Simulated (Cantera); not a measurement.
A perfectly stirred reactor is fed with 0.327 % C₂H₆, 0.535 % O₂, 99.1 % N₂, at 11.8 atm; it is held at 1275 K, and followed from long to short residence time.

Computed with Cantera and GRI-Mech 3.0 (53 species, 325 reactions). The pressure lies above the range GRI-Mech 3.0 was tuned for (to about 10 atm).

x: mole fraction; the columns are a selection and need not sum to one.

| τ (s) | x C₂H₆ | x O₂ | x HCO | x NO | x CH₃ | x H₂O₂ | x H₂O |
|---|---|---|---|---|---|---|---|
| 2.0 | 1.69e-5 | 0.000119 | 8.21e-11 | 3.68e-10 | 7.02e-7 | 6.20e-10 | 0.00423 |
| 0.67 | 2.80e-5 | 0.000191 | 2.08e-10 | 6.48e-10 | 1.04e-6 | 1.51e-9 | 0.00427 |
| 0.23 | ? | ? | 5.35e-10 | ? | ? | ? | 0.00428 |
| 0.077 | 7.85e-5 | 0.000511 | 1.45e-9 | 1.91e-9 | 2.40e-6 | 9.38e-9 | 0.00422 |
| 0.026 | 0.000136 | 0.000863 | 3.93e-9 | 2.81e-9 | 3.76e-6 | 2.57e-8 | 0.00402 |
| 0.0090 | ? | ? | ? | ? | ? | ? | ? |
| 0.0031 | 0.000442 | 0.00231 | 2.22e-8 | 2.49e-9 | 8.36e-6 | 2.03e-7 | 0.00288 |

Question: What belongs in the gaps?

Answer: 
- 0.23, x C₂H₆: 4.62e-5
- 0.23, x O₂: 0.000307
- 0.23, x NO: 1.13e-9
- 0.23, x CH₃: 1.55e-6
- 0.23, x H₂O₂: 3.63e-9
- 0.0090, x C₂H₆: 0.000240
- 0.0090, x O₂: 0.00144
- 0.0090, x HCO: 9.93e-9
- 0.0090, x NO: 3.18e-9
- 0.0090, x CH₃: 5.77e-6
- 0.0090, x H₂O₂: 7.22e-8
- 0.0090, x H₂O: 0.00360
